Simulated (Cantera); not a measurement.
Input: 1 mol Si, 0.61 mol N2O, a varied amount of N2, at 3.80 Pa.

Equilibrium computed with Cantera from the NASA thermochemical tables; the gas is ideal and each condensed phase is pure. Candidate condensed phases: Si, SiO2, Si2N2O, Si3N4; 16 gas species. Mutual solubility and eutectic melting of coexisting phases are not modelled. The tables hold silica as quartz up to 1696 K and as liquid above; real silica turns to tridymite and cristobalite and melts near 1996 K. Equilibrium is a limit: real reactors are often held back by kinetics, nucleation or transport.

What condenses at these points (T in °C, n(N2) in mol): (952, 120); (752, 1.8); (1102, 3.7); (1152, 960); (1102, 960); (902, 3.7); (1152, 30)?


| T (°C) | n(N2) in mol | condensed phases | Si condensed (%) |
|---|---|---|---|
| 952 | 120 | SiO2 + Si2N2O | 97.6 |
| 752 | 1.8 | SiO2 + Si2N2O | 100.0 |
| 1102 | 3.7 | SiO2 + Si2N2O | 81.4 |
| 1152 | 960 | Si3N4 | 37.3 |
| 1102 | 960 | Si2N2O + Si3N4 | 65.1 |
| 902 | 3.7 | SiO2 + Si2N2O | 100.0 |
| 1152 | 30 | Si2N2O | 78.0 |
